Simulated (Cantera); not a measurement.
Cantera run:

```python
import numpy as np
import cantera as ct

gas_names = """
    C CCL CCL2 CCL3 CCL4 C2 C2CL2 C2CL4 C2CL6 C3 C4 C5 CL CL2 Si SiC SiC2 SiCL SiCL2 SiCL3 SiCL4 Si2
    Si2C Si3
""".split()
cond_names = """
    C(gr) Si(cr) Si(L) SiC(b)
""".split()


# ... load() reads the species with a 1 bar reference pressure and builds the phases ...
atoms = {
    'CCl4': {'C': 1, 'CL': 4},
    'Si': {'Si': 1},
}
top_T = {'C(gr)': 4500, 'SiC(b)': 3050}  # K; cautious upper limits of use, not melting points


# ... equilibrate(T, P, feed) seeds the gas with the atoms and calls Mixture.equilibrate('TP', solver="vcs", rtol=1e-11, max_steps=5000) ...
results = []
feed = {'CCl4': 1, 'Si': 0.061}  # mol
T = 2650  # K
P = 10000  # Pa
mix = equilibrate(T, P, feed)
results.append((T, P, feed, dict(zip(mix.species_names, mix.species_moles))))
print(gas.report(threshold=1e-06))
for i in range(1, mix.n_phases):
    print(f"{mix.phase(i).name:16s} {mix.phase_moles(i):12.5e} mol")
```

It prints:

```
       temperature   2650 K
          pressure   10000 Pa
           density   0.016634 kg/m^3
  mean mol. weight   36.651 kg/kmol
   phase of matter   gas

                          1 kg             1 kmol
                     ---------------   ---------------
          enthalpy         4.607e+06        1.6885e+08  J
   internal energy        4.0058e+06        1.4682e+08  J
           entropy            6469.3        2.3711e+05  J/K
    Gibbs function       -1.2537e+07       -4.5948e+08  J
 heat capacity c_p            595.31             21819  J/K
 heat capacity c_v            368.46             13504  J/K

                      mass frac. Y      mole frac. X     chem. pot. / RT
                     ---------------   ---------------   ---------------
                 C        3.8119e-06        1.1632e-05           -3.3997
               CCL        1.2936e-05        9.9894e-06           -23.564
              CCL2        1.9465e-05        8.6047e-06           -43.728
                C2        2.7808e-06        4.2427e-06           -6.7995
             C2CL2        0.00015486        5.9794e-05           -47.127
                C3        4.3991e-05        4.4745e-05           -10.199
                CL           0.94808            0.9802           -20.164
               CL2         0.0078986         0.0040831           -40.328
                Si        1.2093e-05        1.5782e-05           -16.472
              SiC2        8.7278e-06         6.139e-06           -23.272
              SiCL        0.00022694        0.00013091           -36.636
             SiCL2          0.036725          0.013598             -56.8
             SiCL3         0.0062683         0.0017089           -76.964
             SiCL4        0.00054173        0.00011687           -97.128
     [  +10 minor]        5.5286e-07        3.3219e-07

C(gr)             9.98801e-01 mol
Si(L)             0.00000e+00 mol
SiC(b)            0.00000e+00 mol
```

Method: chemical equilibrium by Gibbs-energy minimisation in Cantera with the NASA 1993 tables (ideal gas, pure condensed phases). The tables' values for SiCl3, SiCl are old estimates; treat these amounts as uncertain.
